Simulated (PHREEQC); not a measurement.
A solution holds 0.013 mol/kgw TMAH, 0.0088 mol/kgw CO2 and 0.0025 mol/kgw K2CO3, at 75 °C. Closed to the air; pH follows from the charge balance.

Equilibrium calculation in PHREEQC: ion-association model, wateq4f.dat.

| quantity | before | after |
|---|---|---|
| pH | 9.84 | 9.68 |
| ionic strength (mol/kgw) | 0.0231 | 0.0186 |
| HCO3- (mol/kgw) | 0.00619 | 0.00568 |
| CO3-2 (mol/kgw) | 0.00511 | 0.00312 |
| CO2 (mol/kgw) | 1.60e-6 | 2.16e-6 |

Name the change that produced these shifts.
A) temperature from 75 to 45 °C
B) K2CO3 replaced by KI at the same molality
C) 0.0038 mol/kgw NH3 added
D) K2CO3 from 0.0025 to 0.00125 mol/kgw

B, K2CO3 replaced by KI at the same molality

Precipitation was switched off in this run. (CH3)4N+ isn't in the database: it is added as a free cation with an ion size of 4 Å. Constants without temperature data keep their 25 °C values here.
